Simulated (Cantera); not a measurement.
An isothermal, constant-pressure homogeneous reactor starts with CH₄ : H₂O = 0.63 : 1.3 (molar parts), at 1975 K and 100.0 Torr.

Model: GRI-Mech 3.0 (53 species, 325 reactions), integrated in Cantera.

x: mole fraction; the columns are a selection and need not sum to one.

```tsv
t (s)	x CH₄	x H₂O	x H₂O₂	x OH	x O	x CH₂O	x CO
7.00e-5	0.312	0.669	3.17e-11	…	9.16e-8	5.16e-5	1.29e-5
0.000218	0.242	0.641	1.62e-10	0.000228	3.86e-7	0.000278	0.000987
0.000679	0.103	0.554	1.67e-10	0.000231	3.09e-7	0.000115	0.00641
0.00211	0.0337	0.493	1.67e-10	0.000231	3.12e-7	3.94e-5	0.0187
0.00658	0.0138	0.424	1.50e-10	0.000219	3.75e-7	1.60e-5	0.0470
0.0205	0.00970	0.328	7.63e-11	…	3.34e-7	6.96e-6	0.0989
0.0638	0.00495	0.239	3.52e-11	…	2.97e-7	2.12e-6	0.156
0.199	0.000643	0.199	2.34e-11	8.56e-5	2.83e-7	2.15e-7	0.182
0.619	4.70e-9	0.196	2.61e-11	9.07e-5	3.24e-7	6.03e-9	0.184
1.93	1.77e-10	0.196	2.62e-11	9.08e-5	3.24e-7	6.03e-9	0.184
6.00	1.77e-10	0.196	2.62e-11	9.08e-5	3.24e-7	6.03e-9	0.184
```

Q: Fill in the missing entries.

A: 
- 7.00e-5, x OH: 9.94e-5
- 0.0205, x OH: 0.000156
- 0.0638, x OH: 0.000105
